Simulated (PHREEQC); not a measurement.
PHREEQC input (ion-association model, wateq4f.dat):

```
SOLUTION 1
  temp 5
  units mmol/kgw
  pH 7 charge
  S(6) 20.8
  Li 1.6
END
```

Output:

```
Initial solution 1.

-----------------------------Solution composition------------------------------

	Elements           Molality       Moles

	Li                1.600e-03   1.600e-03
	S(6)              2.080e-02   2.080e-02

----------------------------Description of solution----------------------------

                                       pH  =   1.591      Charge balance
                                       pe  =   4.000
                        Activity of water  =   0.999
                 Ionic strength (mol/kgw)  =   4.163e-02
                       Mass of water (kg)  =   1.000e+00
                 Total alkalinity (eq/kg)  =  -4.000e-02
                       Temperature (°C)  =   5.00
                  Electrical balance (eq)  =   5.580e-14
 Percent error, 100*(Cat-|An|)/(Cat+|An|)  =   0.00
                               Iterations  =   9
                                  Total H  = 1.110524e+02
                                  Total O  = 5.558942e+01

----------------------------Distribution of species----------------------------

                                               Log       Log       Log    mole V
   Species          Molality    Activity  Molality  Activity     Gamma  cm³/mol

   H+              2.965e-02   2.564e-02    -1.528    -1.591    -0.063      0.00
   OH-             8.716e-14   7.219e-14   -13.060   -13.142    -0.082     (0)
   H2O             5.551e+01   9.991e-01     1.744    -0.000     0.000     18.02
H(0)          1.141e-14
   H2              5.706e-15   5.761e-15   -14.244   -14.239     0.004     (0)
Li            1.600e-03
   Li+             1.564e-03   1.325e-03    -2.806    -2.878    -0.072     (0)
   LiSO4-          3.557e-05   2.988e-05    -4.449    -4.525    -0.076     (0)
O(0)          0.000e+00
   O2              0.000e+00   0.000e+00   -70.825   -70.820     0.004     (0)
S(6)          2.080e-02
   SO4-2           1.041e-02   5.166e-03    -1.982    -2.287    -0.305     (0)
   HSO4-           1.035e-02   8.655e-03    -1.985    -2.063    -0.078     (0)
   LiSO4-          3.557e-05   2.988e-05    -4.449    -4.525    -0.076     (0)

------------------------------Saturation indices-------------------------------

  Phase               SI** log IAP   log K(278 K,   1 atm)

  H2(g)           -11.18    -14.24   -3.06  H2
  H2O(g)           -2.07     -0.00    2.06  H2O
  O2(g)           -68.11    -70.82   -2.71  O2

**For a gas, SI = log10(fugacity). Fugacity = pressure * phi / 1 atm.
  For ideal gases, phi = 1.
```

This is a speciation only: nothing precipitates in the calculation. At this temperature some constants are extrapolated from 25 °C, and those without enthalpy data are left unchanged. Rows of some solids may be left out of the saturation table. The pe isn't typed and stays at its default of 4, so the indices of metals, sulfur and redox gases mean little. Solids whose constants lack an enthalpy keep their 25 °C log K in the table.
